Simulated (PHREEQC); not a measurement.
Part of a PHREEQC output (ion-association model, wateq4f.dat) (species under 1e-09 mol/kgw left out):

```
Initial solution 1.

-----------------------------Solution composition------------------------------

	Elements           Molality       Moles

	C(4)              1.673e-01   1.673e-01  Equilibrium with CO2(g)
	K                 3.600e-01   3.600e-01
	P                 4.800e-02   4.800e-02
	Si                1.300e-02   1.300e-02

----------------------------Description of solution----------------------------

                                       pH  =   9.939      Charge balance
                                       pe  =   4.000
                        Activity of water  =   0.990
                 Ionic strength (mol/kgw)  =   4.855e-01
                       Mass of water (kg)  =   1.000e+00
                 Total alkalinity (eq/kg)  =   3.120e-01
                       Total CO2 (mol/kg)  =   1.673e-01
                       Temperature (°C)  =  20.00
                  Electrical balance (eq)  =  -1.866e-13
 Percent error, 100*(Cat-|An|)/(Cat+|An|)  =  -0.00
                               Iterations  =   9
                                  Total H  = 1.111833e+02
                                  Total O  = 5.625233e+01

----------------------------Distribution of species----------------------------

                                               Log       Log       Log    mole V
   Species          Molality    Activity  Molality  Activity     Gamma  cm³/mol

   OH-             9.169e-05   5.841e-05    -4.038    -4.234    -0.196     (0)
   H2O             5.551e+01   9.901e-01     1.744    -0.004     0.000     18.05
C(4)          1.673e-01
   CO3-2           8.721e-02   2.039e-02    -1.059    -1.691    -0.631     (0)
   HCO3-           8.012e-02   5.571e-02    -1.096    -1.254    -0.158     (0)
   CO2             1.395e-05   1.560e-05    -4.855    -4.807     0.049     (0)
K             3.600e-01
   K+              3.542e-01   2.294e-01    -0.451    -0.639    -0.189     (0)
   KHPO4-          5.821e-03   4.048e-03    -2.235    -2.393    -0.158     (0)
P             4.800e-02
   HPO4-2          4.119e-02   9.048e-03    -1.385    -2.043    -0.658     (0)
   KHPO4-          5.821e-03   4.048e-03    -2.235    -2.393    -0.158     (0)
   PO4-3           9.690e-04   3.202e-05    -3.014    -4.495    -1.481     (0)
   H2PO4-          2.482e-05   1.726e-05    -4.605    -4.763    -0.158     (0)
Si            1.300e-02
   H3SiO4-         8.399e-03   5.496e-03    -2.076    -2.260    -0.184     (0)
   H4SiO4          4.591e-03   5.134e-03    -2.338    -2.290     0.049     (0)
   H2SiO4-2        9.937e-06   2.323e-06    -5.003    -5.634    -0.631     (0)

------------------------------Saturation indices-------------------------------

  Phase               SI** log IAP   log K(293 K,   1 atm)

  Chalcedony        1.33     -2.28   -3.61  SiO2
  CO2(g)           -3.40     -4.81   -1.41  CO2
  Cristobalite      1.37     -2.28   -3.66  SiO2
  H2(g)           -27.88    -31.01   -3.13  H2
  H2O(g)           -1.65     -0.00    1.64  H2O
  O2(g)           -29.16    -32.02   -2.85  O2
  Quartz            1.77     -2.28   -4.06  SiO2
  Silicagel         0.79     -2.28   -3.07  SiO2
  SiO2(a)           0.47     -2.28   -2.75  SiO2

**For a gas, SI = log10(fugacity). Fugacity = pressure * phi / 1 atm.
  For ideal gases, phi = 1.
```

What share of the K does its main species hold, and what mean charge does dissolved K carry?

K+ holds 98 % of the K; over all its species the charge per K is 0.97.

This is a speciation only: nothing precipitates in the calculation. Saturation is exceeded, for instance for SiO2(a), Quartz (slow to form); the values hold only as long as no solid forms. H3PO4, which wateq4f.dat lacks, is added to it with the constant of phreeqc.dat. Rows of some solids may be left out of the saturation table. The pe isn't typed and stays at its default of 4, so the indices of metals, sulfur and redox gases mean little.
